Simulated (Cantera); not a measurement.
Input: 1 mol acetone, 0.061 mol H2O, 78 mol H2, held at 1273 K and 1 atm.

These are equilibrium values from Cantera (NASA tables, ideal gas, pure condensed phases), not measurements of a reactor. Candidate condensed phases: C, C6H6, C7H8, C8H18, H2O; 110 gas species. The feed counts by its element totals alone. Kinetics and transport are ignored.

Base state: H2 0.978, CO 0.0129, CH4 0.00910, H2O 0.000152 (mole fractions); condensed: C(graphite).

Task: What changes in the equilibrium state with this change: temperature from 1273 K to 2348 K?

Result: 
```
species            before     after
----------------  -------  --------
H2                  0.978     0.970
CO                 0.0129    0.0128
H                 7.01e-7    0.0121
CH4               0.00910  0.000186
C2H2 (acetylene)  3.63e-7   0.00530
C4H2                <1e-9   1.19e-5
CH3               1.27e-7   4.31e-5
C(graphite), mol     1.21      1.04
```

Task: What changes in the equilibrium state with this change: temperature from 1273 K to 1898 K?

Result: 
| species | before | after |
|---|---|---|
| H2 | 0.978 | 0.985 |
| CO | 0.0129 | 0.0129 |
| H | 7.01e-7 | 0.000771 |
| CH4 | 0.00910 | 0.000556 |
| C2H2 (acetylene) | 3.63e-7 | 0.000371 |
| H2O | 0.000152 | 2.32e-6 |
| C(graphite), mol | 1.21 | 1.83 |
